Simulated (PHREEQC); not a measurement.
**Nickel, zinc or cadmium bath (model solution)**

A solution holds 0.14 mol/kgw ZnCl2, 0.003 mol/kgw KCl and 0.0058 mol/kgw MnSO4, at 25 °C. It is in equilibrium with CO2 at log p = -3.4 (atm). Otherwise closed; pH follows from the charge balance.

Equilibrium calculation in PHREEQC: ion-association model, wateq4f.dat.

Each row changes one thing in this solution. Precipitation was switched off in this run.

| case | pH | ionic strength (mol/kgw) | Cl- (mol/kgw) | Zn+2 (mol/kgw) | ZnCl+ (mol/kgw) | Mn+2 (mol/kgw) | SI of Goslarite (ZnSO4:7H2O) | SI of Zincite(c) (ZnO) |
|---|---|---|---|---|---|---|---|---|
| as made | 4.88 | 0.379 | 0.254 | 0.113 | 0.0207 | 0.00445 | -2.87 | -2.91 |
| diluted 5-fold with water | 5.20 | 0.0833 | 0.0548 | 0.0258 | 0.00159 | 0.00104 | -3.65 | -2.70 |
| ZnCl2 replaced by ZnBr2 at the same molality | 5.07 | 0.426 | ? | 0.134 | 0.000254 | 0.00567 | -2.85 | -2.47 |
| temperature from 25 to 85 °C | 4.59 | 0.264 | 0.190 | ? | 0.0695 | 0.00458 | ? | -1.09 |
| MnSO4 from 0.0058 to 0.00638 mol/kgw | 4.88 | 0.380 | 0.254 | 0.113 | 0.0206 | 0.00489 | -2.83 | -2.90 |
| KCl replaced by LiCl at the same molality | 4.88 | 0.379 | 0.254 | 0.113 | 0.0207 | 0.00445 | -2.87 | -2.91 |
| KCl replaced by BaCl2 at the same molality | 4.88 | 0.385 | 0.257 | 0.113 | 0.0208 | 0.00445 | -2.88 | -2.91 |

Question: Complete the blanks.

Answer: 
- ZnCl2 replaced by ZnBr2 at the same molality, Cl- (mol/kgw): 0.00273
- temperature from 25 to 85 °C, Zn+2 (mol/kgw): 0.0579
- temperature from 25 to 85 °C, SI of Goslarite (ZnSO4:7H2O): -3.52

Some of these states are supersaturated (in Barite, for instance). At this temperature some constants are extrapolated from 25 °C, and those without enthalpy data are left unchanged.
